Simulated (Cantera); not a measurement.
A Cantera script and its output.

```python
import numpy as np
import cantera as ct

gas = ct.Solution("gri30.yaml")
gas.TPX = 1525, 50000, {'CH2O': 0.0067, 'O2': 0.03, 'N2': 1}
reactor = ct.IdealGasConstPressureReactor(gas, energy="off", clone=False)
net = ct.ReactorNet([reactor])
net.rtol, net.atol = 1e-08, 1e-18
show = ['CH2O', 'O2', 'CO2', 'CH4', 'H2O2']
times = np.geomspace(1e-05, 7, 14)

steps = ct.SolutionArray(gas, extra=["t"])
rows = []
print(f"{'t/s':>10s}{'T/K':>9s}{'P/Pa':>11s}" + "".join(f"{s:>11s}" for s in show))
for t in times:
    while net.time < t:
        t_next = net.step()
        steps.append(gas.state, t=t_next)
    rows.append([np.interp(t, steps.t, y) for y in (steps.T, steps.P, *steps(*show).X.T)])
    print(f"{t:10.3e}{rows[-1][0]:9.1f}{rows[-1][1]:11.4g}" + "".join(f"{x:11.3e}" for x in rows[-1][2:]))
rate = np.gradient(steps.T, steps.t)
print("integrator steps:", len(steps.t))
if steps.T.max() > steps.T[0] + 200:
    print(f"time of steepest temperature rise: {steps.t[rate.argmax()]:.4e} s")
gas.TPX = 1525, 50000, {'CH2O': 0.0067, 'O2': 0.03, 'N2': 1}
gas.equilibrate("TP")
print(f"equilibrium (TP): T = {gas.T:.1f} K  " + "  ".join(f"{s} {gas[s].X[0]:.3e}" for s in show))
```

Output:

```
       t/s      T/K       P/Pa       CH2O         O2        CO2        CH4       H2O2
 1.000e-05   1525.0      5e+04  6.460e-03  2.894e-02  1.046e-11  3.557e-15  5.473e-08
 2.816e-05   1525.0      5e+04  6.448e-03  2.893e-02  3.284e-10  1.737e-13  3.540e-07
 7.930e-05   1525.0      5e+04  6.366e-03  2.888e-02  2.028e-08  1.122e-11  2.244e-06
 2.233e-04   1525.0      5e+04  4.861e-03  2.829e-02  5.592e-06  1.450e-09  2.535e-05
 6.288e-04   1525.0      5e+04  2.676e-11  2.475e-02  7.829e-04  1.428e-10  5.611e-08
 1.771e-03   1525.0      5e+04  5.614e-13  2.263e-02  4.247e-03  3.597e-19  5.615e-08
 4.986e-03   1525.0      5e+04  3.449e-14  2.229e-02  5.944e-03  3.417e-21  3.713e-08
 1.404e-02   1525.0      5e+04  5.268e-16  2.241e-02  6.363e-03  1.420e-24  1.206e-08
 3.954e-02   1525.0      5e+04  9.338e-18  2.245e-02  6.447e-03  1.243e-21  2.802e-09
 1.113e-01   1525.0      5e+04  3.964e-19  2.246e-02  6.460e-03 -1.155e-20  6.796e-10
 3.135e-01   1525.0      5e+04  7.275e-20  2.247e-02  6.462e-03 -4.253e-20  2.361e-10
 8.828e-01   1525.0      5e+04 -2.089e-18  2.247e-02  6.462e-03  7.074e-19  1.659e-10
 2.486e+00   1525.0      5e+04  1.528e-20  2.247e-02  6.462e-03  2.547e-25  1.639e-10
 7.000e+00   1525.0      5e+04  1.528e-20  2.247e-02  6.462e-03 -1.102e-29  1.639e-10
integrator steps: 1779
equilibrium (TP): T = 1525.0 K  CH2O 1.545e-20  O2 2.222e-02  CO2 6.462e-03  CH4 2.307e-31  H2O2 1.631e-10
```

Model: GRI-Mech 3.0 (53 species, 325 reactions), integrated in Cantera.
